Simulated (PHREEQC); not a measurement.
Solution (45 °C): 1.6 mol NaOH, 0.019 mol KCl and 0.00068 mol H4SiO4 per kg of water. Closed to the air; pH follows from the charge balance.

The numbers come from PHREEQC with the Pitzer model, pitzer.dat.

**Question.** Give the saturation index SI = log(IAP/K) of Sylvite (KCl), Halite (NaCl), before anything precipitates. Which could form?

**Answer.** Sylvite -4.89; Halite -3.54. All of them are undersaturated. (pH 13.48.)

In brines, pH and single-ion activities rest on the MacInnes convention. Away from 25 °C the constants follow the database's enthalpies or fits; those with neither stay at their 25 °C values.

A positive SI says that a solid can form, not how fast.
